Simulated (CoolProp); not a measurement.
The fluid at 332.72 K and 0.882 MPa is throttled through a valve to 0.279 MPa with no heat exchange. The same conditions are run with several fluids, on thermodynamics alone (safety and materials aside).

The numbers come from the reference Helmholtz-energy equation of state of each fluid (CHF3 (R23): Penoncello 2003; R115: Lemmon 2016; CH2F2 (R32): Tillner-Roth 1997; cyclopropane: Polt 1992; R134a: Tillner-Roth 1994) in CoolProp. The equations of Platzer and Polt are older, rougher fits.

| fluid | temperature change (K) | final density (kg/m³) |
|---|---|---|
| CHF3 (R23) | -5.8 | … |
| R115 | -6.9 | … |
| CH2F2 (R32) | … | … |
| cyclopropane | … | … |
| R134a | … | … |

Q: Complete the blanks.

A: 
- CHF3 (R23), final density (kg/m³): 7.30
- R115, final density (kg/m³): 16.6
- CH2F2 (R32), temperature change (K): -11.1
- CH2F2 (R32), final density (kg/m³): 5.57
- cyclopropane, temperature change (K): -10.9
- cyclopropane, final density (kg/m³): 4.55
- R134a, temperature change (K): -10.1
- R134a, final density (kg/m³): 11.1
